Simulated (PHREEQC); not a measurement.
PHREEQC input (ion-association model, phreeqc.dat):

```
SOLUTION 1
  temp 23
  units mol/kgw
  pH 7 charge
  S(6) 0.011061
  Zn 0.011
  Na 0.000122
END
```

Output (species under 1e-08 mol/kgw left out):

```
Initial solution 1.

-----------------------------Solution composition------------------------------

	Elements           Molality       Moles

	Na                1.220e-04   1.220e-04
	S(6)              1.106e-02   1.106e-02
	Zn                1.100e-02   1.100e-02

----------------------------Description of solution----------------------------

                                       pH  =   5.775      Charge balance
                                       pe  =   4.000
    Specific Conductance (µS/cm,  23°C)  = 1491
                        Density (g/cm³)  =   0.99932
                               Volume (L)  =   1.00247
                        Activity of water  =   1.000
                 Ionic strength (mol/kgw)  =   2.957e-02
                       Mass of water (kg)  =   1.000e+00
                 Total alkalinity (eq/kg)  =   1.199e-14
                       Temperature (°C)  =  23.00
                  Electrical balance (eq)  =  -5.371e-13
 Percent error, 100*(Cat-|An|)/(Cat+|An|)  =  -0.00
                               Iterations  =   5
                                  Total H  = 1.110124e+02
                                  Total O  = 5.555046e+01

----------------------------Distribution of species----------------------------

                                               Log       Log       Log    mole V
   Species          Molality    Activity  Molality  Activity     Gamma  cm³/mol

   H+              1.919e-06   1.679e-06    -5.717    -5.775    -0.058      0.00
   H2O             5.551e+01   9.997e-01     1.744    -0.000     0.000     18.06
Na            1.220e-04
   Na+             1.197e-04   1.022e-04    -3.922    -3.990    -0.069     -1.39
   NaSO4-          2.261e-06   1.938e-06    -5.646    -5.713    -0.067     15.02
S(6)          1.106e-02
   SO4-2           7.197e-03   3.831e-03    -2.143    -2.417    -0.274     14.77
   ZnSO4           3.443e-03   3.467e-03    -2.463    -2.460     0.003     22.04
   Zn(SO4)2-2      2.090e-04   1.096e-04    -3.680    -3.960    -0.280    -14.12
   NaSO4-          2.261e-06   1.938e-06    -5.646    -5.713    -0.067     15.02
   HSO4-           7.037e-07   5.989e-07    -6.153    -6.223    -0.070     40.27
Zn            1.100e-02
   Zn+2            7.345e-03   3.921e-03    -2.134    -2.407    -0.273    -24.84
   ZnSO4           3.443e-03   3.467e-03    -2.463    -2.460     0.003     22.04
   Zn(SO4)2-2      2.090e-04   1.096e-04    -3.680    -3.960    -0.280    -14.12
   ZnOH+           2.582e-06   2.197e-06    -5.588    -5.658    -0.070     (0)
   Zn(OH)2         1.738e-08   1.750e-08    -7.760    -7.757     0.003     (0)

------------------------------Saturation indices-------------------------------

  Phase               SI** log IAP   log K(296 K,   1 atm)

  H2(g)           -19.60    -22.69   -3.10  H2
  H2O(g)           -1.55     -0.00    1.55  H2O
  O2(g)           -44.77    -47.65   -2.88  O2
  Zn(OH)2(e)       -2.36      9.14   11.50  Zn(OH)2

**For a gas, SI = log10(fugacity). Fugacity = pressure * phi / 1 atm.
  For ideal gases, phi = 1.
```

Precipitation was switched off in this run. Complexes and solids missing from the database can't appear. Rows of some solids may be left out of the saturation table. The pe isn't typed and stays at its default of 4, so the indices of metals, sulfur and redox gases mean little.
